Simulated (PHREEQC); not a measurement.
0.67 mol of Quartz (SiO2) reacts with 1 kg of water at 25 °C by the database's rate law, with 2 m² per mol, salt factor 1. Oxygen alone is held at its pressure in air (log pO2 = -0.68). CO2 from the air is kept out. Precipitation was switched off in this run.

Base run: PHREEQC, ion-association model, phreeqc.dat. Each further column changes one thing. The table gives dissolved Si (mol/kgw).

```tsv
time (s)	base	surface area ten times larger	temperature from 25 to 40 °C
20000	5.45e-10	5.45e-9	3.10e-9
31700	8.63e-10	8.63e-9	4.91e-9
79600	2.17e-9	2.17e-8	1.23e-8
126000	3.43e-9	3.43e-8	1.95e-8
200000	5.45e-9	5.44e-8	3.10e-8
502000	1.37e-8	1.37e-7	7.78e-8
796000	2.17e-8	2.16e-7	1.23e-7
2000000	5.44e-8	5.43e-7	3.10e-7
3170000	8.63e-8	8.59e-7	4.90e-7
5020000	1.37e-7	1.36e-6	7.76e-7
1.26e7	3.42e-7	3.37e-6	1.94e-6
2.00e7	5.43e-7	5.30e-6	3.07e-6
```

 Away from 25 °C the constants follow the database's enthalpies or fits; those with neither stay at their 25 °C values.
